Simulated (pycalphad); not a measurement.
Computed with pycalphad from the COST 507 light-alloy database (1999), at 1 atm. The data set is of 1999 and partly superseded. Not assessed as a whole: an extrapolation from subsystems, which can miss ternary compounds. Phase fractions are per mole of atoms.

### Question
Give the equilibrium state of Ti-12.17Mn-13.5Fe-3.932Si (wt.%) at 457 °C.

### Answer
LAVES_C14, fraction 0.360, with 31.1 Mn, 31.0 Fe, no Si wt.%; HCP_A3, fraction 0.351, with 0.14 Mn, 0.02 Fe, 0.20 Si wt.%; SITI3, fraction 0.265, with no Mn, no Fe, 16.4 Si wt.%; FETI, fraction 0.025, with no Mn, 53.8 Fe, no Si wt.%.

### Question
Give the equilibrium state of Ti-12.17Mn-13.5Fe-3.932Si (wt.%) at 1057 °C.

### Answer
```
T = 1330.00 K, P = 101325 Pa, N = 1 mol of atoms
G = -90349 J/mol, H = 21153 J/mol, S = 83.84 J/(mol K)  (SER reference)
chemical potentials (J/mol): Ti -72685, Mn -91627, Fe -113981, Si -233073
phase             fraction      x(Ti)      x(Mn)      x(Fe)      x(Si)
BCC_A2              0.4839     0.7490     0.1087     0.1137     0.0286
LIQUID              0.4246     0.6806     0.1277     0.1450     0.0467
SI3TI5              0.0915     0.6303       none       none     0.3697
```

Database names, with the compositions (at.%) that they take in these runs: SI3TI5: Ti 63 Si 37; LAVES_C14: Ti 35-43 Mn 27-39 Fe 25-30; SITI3: Ti 75 Si 25; FETI: Ti 50 Fe 50. BCC_A2 is bcc; HCP_A3 is hcp. An entry "none" or "no" means that the model of the phase leaves that element out.
